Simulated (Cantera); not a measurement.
Adiabatic ignition

An adiabatic, constant-volume homogeneous reactor starts with C2H4 : O2 : N2 = 1 : 2 : 7.52 (molar parts), equivalence ratio 1.5, at 1700 K and 18.0 bar.

Model: GRI-Mech 3.0 (53 species, 325 reactions), integrated in Cantera. GRI-Mech 3.0 was tuned for natural gas; its chemistry of ethylene as a main component is partial and can be far from experiment. The pressure lies above the range GRI-Mech 3.0 was tuned for (to about 10 atm). Above 3000 K some thermodynamic fits are extrapolated.

| t (s) | T (K) | P (bar) | x C2H4 | x O2 | x N2O | x C2H6 | x H2 | x CH2O |
|---|---|---|---|---|---|---|---|---|
| 6.00e-6 | 3443 | 41.0 | <1e-12 | 0.00290 | 2.41e-6 | <1e-12 | 0.0491 | 1.12e-7 |
| 1.51e-5 | 3436 | 40.9 | <1e-12 | 0.00272 | 2.57e-6 | <1e-12 | 0.0497 | 1.13e-7 |
| 3.82e-5 | 3435 | 40.9 | <1e-12 | 0.00271 | 2.58e-6 | <1e-12 | 0.0497 | 1.13e-7 |
| 9.64e-5 | 3435 | 40.9 | <1e-12 | 0.00271 | 2.58e-6 | <1e-12 | 0.0497 | 1.13e-7 |
| 0.000243 | 3435 | 40.9 | <1e-12 | 0.00271 | 2.58e-6 | <1e-12 | 0.0497 | 1.13e-7 |
| 0.000614 | 3435 | 40.9 | <1e-12 | 0.00271 | 2.58e-6 | <1e-12 | 0.0497 | 1.13e-7 |
| 0.00155 | 3435 | 40.9 | <1e-12 | 0.00271 | 2.58e-6 | <1e-12 | 0.0497 | 1.13e-7 |
| 0.00391 | 3435 | 40.9 | <1e-12 | 0.00271 | 2.58e-6 | <1e-12 | 0.0497 | 1.13e-7 |
| 0.00986 | 3435 | 40.9 | <1e-12 | 0.00271 | 2.58e-6 | <1e-12 | 0.0497 | 1.13e-7 |
| 0.0249 | 3435 | 40.9 | <1e-12 | 0.00271 | 2.58e-6 | <1e-12 | 0.0497 | 1.13e-7 |
| 0.0628 | 3435 | 40.9 | <1e-12 | 0.00271 | 2.58e-6 | <1e-12 | 0.0497 | 1.13e-7 |
| 0.159 | 3435 | 40.9 | <1e-12 | 0.00271 | 2.58e-6 | <1e-12 | 0.0497 | 1.13e-7 |
| 0.400 | 3435 | 40.9 | <1e-12 | 0.00271 | 2.58e-6 | <1e-12 | 0.0497 | 1.13e-7 |
x: mole fraction; the columns are a selection and need not sum to one.

| Quantity | Result |
|---|---|
| time of steepest temperature rise | 1.18 µs |
| temperature at 0.400 s | 3435 K |
| equilibrium temperature | 3435 K |
| x(C2H4) at 0.400 s | <1e-12 (gas-phase equilibrium <1e-12) |
| x(O2) at 0.400 s | 0.00271 (gas-phase equilibrium 0.00271) |
| x(N2O) at 0.400 s | 2.58e-6 (gas-phase equilibrium 2.58e-6) |
